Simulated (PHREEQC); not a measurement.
Part of a PHREEQC output (ion-association model, phreeqc.dat) (species under 1e-09 mol/kgw left out):

```
Initial solution 1.

-----------------------------Solution composition------------------------------

	Elements           Molality       Moles

	B                 3.300e-05   3.300e-05
	Cd                6.400e-03   6.400e-03
	F                 1.320e-04   1.320e-04
	N(5)              1.280e-02   1.280e-02
	Na                3.300e-05   3.300e-05

----------------------------Description of solution----------------------------

                                       pH  =   4.104      Charge balance
                                       pe  =   4.000
    Specific Conductance (µS/cm,  20°C)  = 1261
                        Density (g/cm³)  =   0.99946
                               Volume (L)  =   1.00206
                        Activity of water  =   1.000
                 Ionic strength (mol/kgw)  =   1.904e-02
                       Mass of water (kg)  =   1.000e+00
                 Total alkalinity (eq/kg)  =  -9.900e-05
                       Temperature (°C)  =  20.00
                  Electrical balance (eq)  =  -8.846e-18
 Percent error, 100*(Cat-|An|)/(Cat+|An|)  =  -0.00
                               Iterations  =   9
                                  Total H  = 1.110126e+02
                                  Total O  = 5.554472e+01

----------------------------Distribution of species----------------------------

                                               Log       Log       Log    mole V
   Species          Molality    Activity  Molality  Activity     Gamma  cm³/mol

   H+              8.817e-05   7.865e-05    -4.055    -4.104    -0.050      0.00
   H2O             5.551e+01   9.997e-01     1.744    -0.000     0.000     18.05
B             3.300e-05
   H3BO3           3.300e-05   3.314e-05    -4.482    -4.480     0.002     38.83
   BF(OH)3-        1.443e-09   1.261e-09    -8.841    -8.899    -0.058     (0)
   BF2(OH)2-       1.235e-09   1.079e-09    -8.908    -8.967    -0.058     (0)
Cd            6.400e-03
   Cd+2            6.261e-03   3.655e-03    -2.203    -2.437    -0.234    -18.71
   CdNO3+          1.341e-04   1.172e-04    -3.873    -3.931    -0.058     17.77
   CdF+            5.308e-06   4.639e-06    -5.275    -5.334    -0.058     (0)
   CdOH+           3.032e-09   2.650e-09    -8.518    -8.577    -0.058     (0)
   CdF2            1.170e-09   1.175e-09    -8.932    -8.930     0.002     (0)
F             1.320e-04
   F-              1.158e-04   1.008e-04    -3.936    -3.996    -0.060     -1.29
   HF              1.083e-05   1.088e-05    -4.965    -4.963     0.002     12.26
   CdF+            5.308e-06   4.639e-06    -5.275    -5.334    -0.058     (0)
   HF2-            4.618e-09   4.037e-09    -8.336    -8.394    -0.058     21.90
   NaF             1.670e-09   1.678e-09    -8.777    -8.775     0.002      7.06
   BF(OH)3-        1.443e-09   1.261e-09    -8.841    -8.899    -0.058     (0)
   BF2(OH)2-       1.235e-09   1.079e-09    -8.908    -8.967    -0.058     (0)
   CdF2            1.170e-09   1.175e-09    -8.932    -8.930     0.002     (0)
N(5)          1.280e-02
   NO3-            1.267e-02   1.099e-02    -1.897    -1.959    -0.061     29.08
   CdNO3+          1.341e-04   1.172e-04    -3.873    -3.931    -0.058     17.77
Na            3.300e-05
   Na+             3.300e-05   2.892e-05    -4.482    -4.539    -0.057     -1.61
   NaF             1.670e-09   1.678e-09    -8.777    -8.775     0.002      7.06

------------------------------Saturation indices-------------------------------

  Phase               SI** log IAP   log K(293 K,   1 atm)

  Cd(OH)2          -7.88      5.77   13.65  Cd(OH)2
  H2(g)           -16.25    -19.34   -3.09  H2
  H2O(g)           -1.63     -0.00    1.63  H2O
  O2(g)           -52.49    -55.35   -2.85  O2

**For a gas, SI = log10(fugacity). Fugacity = pressure * phi / 1 atm.
  For ideal gases, phi = 1.
```

**Question.** What share of the Cd does its main species hold, and what mean charge does dissolved Cd carry?

**Answer.** Cd+2 holds 98 % of the Cd; over all its species the charge per Cd is 1.98.

Precipitation was switched off in this run. Complexes and solids missing from the database can't appear. Real BF4- forms and hydrolyses slowly; the run takes it at equilibrium. Rows of some solids may be left out of the saturation table. The pe isn't typed and stays at its default of 4, so the indices of metals, sulfur and redox gases mean little.
